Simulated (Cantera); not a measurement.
# Thermodynamics of silicon carbide growth, feed CH3SiH3 + C2H4 + H2 + CH4

Input: 1 mol CH3SiH3, 0.06 mol C2H4, 330 mol H2, 0.18 mol CH4.

Equilibrium computed with Cantera from the NASA thermochemical tables; the gas is ideal and each condensed phase is pure. Candidate condensed phases: C, C6H6, C7H8, C8H18, Si, SiC; 87 gas species. The feed counts by its element totals alone. Kinetics and transport are ignored.

Map the stable condensed phases over T = 1423, 1523, 1623, 1723, 1823, 1923, 2023, 2123, 2223, 2323, 2423, 2523, 2623 K and P in Pa = 100, 240, 560, 1300, 3200, 7500, 18000, 42000, 100000.


```
T in K \ P in Pa
            100    240    560   1300   3200   7500  18000  42000 100000
   2623       A      A      A      A      A      A      A      A      A
   2523       A      A      A      A      A      A      A      A      A
   2423       A      A      A      A      A      A      A      A      B
   2323       A      A      A      A      A      A      B      B      B
   2223       A      A      A      A      B      B      B      B      B
   2123       C      C      C      B      B      B      B      B      B
   2023       C      D      B      B      B      B      B      B      B
   1923       D      D      D      D      D      B      B      B      B
   1823       D      D      D      D      D      D      D      D      B
   1723       D      D      D      D      D      D      D      D      B
   1623       D      D      D      D      D      D      D      D      B
   1523       D      D      D      D      D      D      D      B      B
   1423       D      D      D      D      D      D      D      B      B
```
A: gas only; B: SiC; C: C; D: C + SiC.
